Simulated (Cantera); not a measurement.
A perfectly stirred reactor is fed with C₂H₄ : O₂ : N₂ = 1 : 5.77 : 21.7 (molar parts), equivalence ratio 0.52, at 53000 Pa; it is adiabatic with a 725 K inlet, and is followed from long to short residence time, starting on the burning branch (τ in s: 0.083, 0.041, 0.021, 0.01, 0.0051, 0.0026, 0.0013, 0.00064, 0.00032, 0.00016, 7.9e-05, 4e-05).

Computed with Cantera and GRI-Mech 3.0 (53 species, 325 reactions). GRI-Mech 3.0 was tuned for natural gas; its chemistry of ethylene as a main component is partial and can be far from experiment.

Task: What does this change do: 0.33 parts H2 added?

Result: 
```
quantity                                                                      before                               after
------------------------------------------------  ----------------------------------  ----------------------------------
blow-out, bracketed by the residence times tried  burning at 79.0 µs, out at 40.0 µs  burning at 79.0 µs, out at 40.0 µs
x(C₂H₄) at τ = 83.0 ms                                                       3.26e-6                             2.70e-6
x(O₂) at τ = 83.0 ms                                                          0.0967                              0.0903
x(N₂O) at τ = 83.0 ms                                                        3.47e-7                             3.16e-7
x(NO) at τ = 83.0 ms                                                        0.000187                            0.000318
x(H₂) at τ = 83.0 ms                                                        0.000281                            0.000374
x(C₂H₄) at τ = 1.30 ms                                                       4.36e-5                             3.77e-5
x(O₂) at τ = 1.30 ms                                                          0.0985                              0.0923
x(N₂O) at τ = 1.30 ms                                                        2.15e-7                             1.96e-7
x(NO) at τ = 1.30 ms                                                         2.06e-5                             2.81e-5
x(H₂) at τ = 1.30 ms                                                         0.00214                             0.00277
```

Task: What does this change do: C2H4 1 to 1.6 parts?

Result: 
```csv
quantity,before,after
"blow-out, bracketed by the residence times tried","burning at 79.0 µs, out at 40.0 µs","burning at 40.0 µs, the shortest tried"
x(C₂H₄) at τ = 83.0 ms,3.26e-6,9.81e-7
x(O₂) at τ = 83.0 ms,0.0967,0.0369
x(N₂O) at τ = 83.0 ms,3.47e-7,3.03e-7
x(NO) at τ = 83.0 ms,0.000187,0.00509
x(H₂) at τ = 83.0 ms,0.000281,0.00301
x(C₂H₄) at τ = 1.30 ms,4.36e-5,2.88e-5
x(O₂) at τ = 1.30 ms,0.0985,0.0474
x(N₂O) at τ = 1.30 ms,2.15e-7,1.12e-7
x(NO) at τ = 1.30 ms,2.06e-5,0.000205
x(H₂) at τ = 1.30 ms,0.00214,0.00763
```
